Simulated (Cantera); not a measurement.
Input (Python, Cantera) and output of one run.

```python
import numpy as np
import cantera as ct

gas_names = """
    O2 H2O
""".split()
cond_names = """
    Fe(c) FeO(s) Fe2O3(s) Fe3O4(s)
""".split()


# ... load() reads the species with a 1 bar reference pressure and builds the phases ...
species = {s.name: s for s in load("nasa_gas.yaml", gas_names) + load("nasa_condensed.yaml", cond_names)}
T = 1525
g = {n: (s.thermo.h(T) - T * s.thermo.s(T)) / (ct.gas_constant * T * np.log(10)) for n, s in species.items()}
valid = cond_names  # the entries whose range holds T


def stable(la, lb):
    # potentials (over RT ln 10) of the two non-metals from log10 p(O2) and log10 p(H2O) in bar
    mu = {}
    mu["O"] = (g["O2"] + la) / 2
    mu["H"] = (g["H2O"] + lb - 1 * mu["O"]) / 2
    cost = {}
    for n in valid:
        c = species[n].composition
        cost[n] = (g[n] - sum(c.get(e, 0) * m for e, m in mu.items())) / c["Fe"]
    return min(cost, key=cost.get)


results = []
for lb in [0, -0.7, -1.4, -2.1, -2.8, -3.5, -4.2, -4.8, -5.5, -6.2, -6.9, -7.6, -8.3, -9]:
    row = [stable(la, lb) for la in [-29, -27.7, -26.4, -25, -23.7, -22.4, -21.1, -19.8, -18.5, -17.1, -15.8, -14.5, -13.2, -11.9, -10.5, -9.2, -7.9, -6.6, -5.3, -4, -2.6, -1.3, 0]]
    results.append(row)
    print(f"{lb:6.1f}  " + " ".join(f"{valid.index(n):x}" for n in row))
print("key: " + ", ".join(f"{i:x} {n}" for i, n in enumerate(valid)))
```

Output:

```
   0.0  0 0 0 0 0 0 0 0 0 0 0 0 0 0 1 1 1 3 3 3 3 2 2
  -0.7  0 0 0 0 0 0 0 0 0 0 0 0 0 0 1 1 1 3 3 3 3 2 2
  -1.4  0 0 0 0 0 0 0 0 0 0 0 0 0 0 1 1 1 3 3 3 3 2 2
  -2.1  0 0 0 0 0 0 0 0 0 0 0 0 0 0 1 1 1 3 3 3 3 2 2
  -2.8  0 0 0 0 0 0 0 0 0 0 0 0 0 0 1 1 1 3 3 3 3 2 2
  -3.5  0 0 0 0 0 0 0 0 0 0 0 0 0 0 1 1 1 3 3 3 3 2 2
  -4.2  0 0 0 0 0 0 0 0 0 0 0 0 0 0 1 1 1 3 3 3 3 2 2
  -4.8  0 0 0 0 0 0 0 0 0 0 0 0 0 0 1 1 1 3 3 3 3 2 2
  -5.5  0 0 0 0 0 0 0 0 0 0 0 0 0 0 1 1 1 3 3 3 3 2 2
  -6.2  0 0 0 0 0 0 0 0 0 0 0 0 0 0 1 1 1 3 3 3 3 2 2
  -6.9  0 0 0 0 0 0 0 0 0 0 0 0 0 0 1 1 1 3 3 3 3 2 2
  -7.6  0 0 0 0 0 0 0 0 0 0 0 0 0 0 1 1 1 3 3 3 3 2 2
  -8.3  0 0 0 0 0 0 0 0 0 0 0 0 0 0 1 1 1 3 3 3 3 2 2
  -9.0  0 0 0 0 0 0 0 0 0 0 0 0 0 0 1 1 1 3 3 3 3 2 2
key: 0 Fe(c), 1 FeO(s), 2 Fe2O3(s), 3 Fe3O4(s)
```

Standard-state values (1 bar) from the NASA 1993 polynomials, evaluated with Cantera. FeO: taken at fixed stoichiometry. Part of the grid cannot be reached: there another gas would pass 10 bar, or a non-metal would condense.
